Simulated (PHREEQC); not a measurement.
Ca(OH)2 is added in steps, without added water, to 1 kg of water holding 0.14 mol/kgw HF and 6e-05 mol/kgw (NH4)2SiF6, at 25 °C. Oxygen is held at 0.21 atm. No CO2 enters from the air. Solids allowed: Fluorite, Portlandite, Chalcedony. Others were left out.

Base run: PHREEQC, ion-association model, wateq4f.dat. Each further column changes one thing. The table gives H3SiO4- (mol/kgw).

```csv
Ca(OH)2 added (mol),base,diluted 100-fold with water,(NH4)2SiF6 replaced by H4SiO4 at the same molality,0.011 mol/kgw CsCl added,no solid may form
0,0,1.29e-13,0,0,0
0.042,0,4.45e-7,0,0,0
0.063,0,4.45e-7,0,0,0
0.105,4.44e-5,4.45e-7,4.44e-5,4.38e-5,3.74e-5
0.126,4.44e-5,4.45e-7,4.44e-5,4.38e-5,3.05e-5
0.168,4.44e-5,4.45e-7,4.44e-5,4.38e-5,2.23e-5
0.189,4.44e-5,4.45e-7,4.44e-5,4.38e-5,1.97e-5
0.231,4.44e-5,4.45e-7,4.44e-5,4.38e-5,1.60e-5
0.252,4.44e-5,4.45e-7,4.44e-5,4.38e-5,1.46e-5
0.294,4.44e-5,4.45e-7,4.44e-5,4.38e-5,1.25e-5
0.315,4.44e-5,4.45e-7,4.44e-5,4.38e-5,1.17e-5
0.357,4.44e-5,4.45e-7,4.44e-5,4.38e-5,1.03e-5
0.378,4.44e-5,4.45e-7,4.44e-5,4.38e-5,9.73e-6
0.42,4.44e-5,4.45e-7,4.44e-5,4.38e-5,8.76e-6
```

wateq4f.dat counts part of the HF as a dimer, H2F2, which phreeqc.dat doesn't know; its constant is uncertain. SiF6-2 is the database's only silicon fluoride. In at least one series the solution becomes supersaturated in solids that the run did not let form, among them Fluorite, Portlandite. The ionic strength passes 0.7 mol/kgw, the rough limit of the ion-association models, in part of: no solid may form.
